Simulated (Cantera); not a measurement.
Feed: 1 mol Si(CH3)4, 0.02 mol CH4, 400 mol H2.

These are equilibrium values from Cantera (NASA tables, ideal gas, pure condensed phases), not measurements of a reactor. Candidate condensed phases: C, C6H6, C7H8, C8H18, Si, SiC; 87 gas species. Equilibrium is a limit: real reactors are often held back by kinetics, nucleation or transport.

Stable condensed phases, one row left out:

```
T in K \ P in Pa
            100    200    400    790   1600   3200   6300  13000  25000  50000 100000
   2223       A      A      A      A      A      B      B      B      B      B      B
   2123       A      A      A      B      B      B      B      B      B      B      B
   2023       A      B      B      B      B      B      B      B      B      B      B
   1923       B      B      B      B      B      B      B      B      B      B      B
   1823       B      B      B      B      B      B      B      B      B      B      B
   1723       B      B      B      B      B      B      B      B      B      B      B
   1623       B      B      B      B      B      B      B      B      B      B      B
   1523       B      B      B      B      B      B      B      B      B      B      B
   1423       B      B      B      B      B      B      B      B      B      B      B
   1223       B      B      B      B      B      B      B      B      B      B      C
   1123       B      B      B      B      B      B      B      B      B      C      C
   1023       B      B      B      B      B      B      B      C      C      C      C
```

A: C; B: C + SiC; C: SiC.

Question: Give the row for 1323 K.

Answer: 100: C + SiC; 200: C + SiC; 400: C + SiC; 790: C + SiC; 1600: C + SiC; 3200: C + SiC; 6300: C + SiC; 13000: C + SiC; 25000: C + SiC; 50000: C + SiC; 100000: C + SiC.
